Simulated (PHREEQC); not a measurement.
TMAH is added in steps, without added water, to 1 kg of water holding 0.043 mol/kgw CaCl2, 0.0015 mol/kgw Na2HPO4 and 3.7e-05 mol/kgw NaCl, at 25 °C. Oxygen alone is held at its pressure in air (log pO2 = -0.68). No CO2 enters from the air. The run lets Hydroxyapatite, Halite precipitate or redissolve, and no other solid.

Base run: PHREEQC, ion-association model, phreeqc.dat. Each further column changes one thing. The table gives pH.

```tsv
TMAH added (mol)	base	diluted 5-fold with water	CaCl2 left out	NaCl from 3.7e-05 to 1.85e-05 mol/kgw	no solid may form
0	5.33	5.95	___	5.33	7.53
0.00076	5.43	10.45	10.80	5.43	___
0.00152	5.61	10.94	11.10	5.61	9.82
0.00266	10.60	11.25	11.34	10.60	10.84
0.00342	10.93	___	11.45	10.93	11.06
0.00418	11.11	11.47	___	11.11	11.20
0.00494	11.24	11.55	11.61	11.24	11.31
0.00608	11.39	11.65	11.70	11.39	11.44
0.00684	11.46	11.70	11.75	11.46	11.50
0.0076	11.53	11.75	11.79	11.53	11.56
```

Some entries are withheld; supply them.


- 0, CaCl2 left out: 9.10
- 0.00076, no solid may form: 8.64
- 0.00342, diluted 5-fold with water: 11.37
- 0.00418, CaCl2 left out: 11.54

(CH3)4N+ isn't in the database: it is added as a free cation with an ion size of 4 Å. In at least one series the solution becomes supersaturated in solids that the run did not let form, among them Hydroxyapatite. Solids allowed in the column 'CaCl2 left out': Halite.
